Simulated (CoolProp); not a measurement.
CHF3 (R23) at 293.15 K and 8.05 MPa flows at 0.056 m/s in a round tube of 20 mm bore and 45 µm roughness, fully developed (64/Re and Nu = 3.66 if laminar; Colebrook and Gnielinski if turbulent). Each further row changes one setting.

Values from CoolProp's reference Helmholtz-energy equation of state, Penoncello 2003.

```tsv
case	Reynolds number	Darcy friction factor	pressure drop (Pa/m)	heat-transfer coefficient (W/(m² K))	mass flow (kg/h)
as stated	13300	0.0323	…	250	61.7
velocity 0.112 m/s	26600	…	8.87	…	123
diameter 40 mm	26600	0.0268	1.02	221	247
```

What belongs in the gaps?


- as stated, pressure drop (Pa/m): 2.47
- velocity 0.112 m/s, Darcy friction factor: 0.0290
- velocity 0.112 m/s, heat-transfer coefficient (W/(m² K)): 474

Viscosity comes from a separate model (Shan 2000). Thermal conductivity comes from a separate model (Shan 2000).
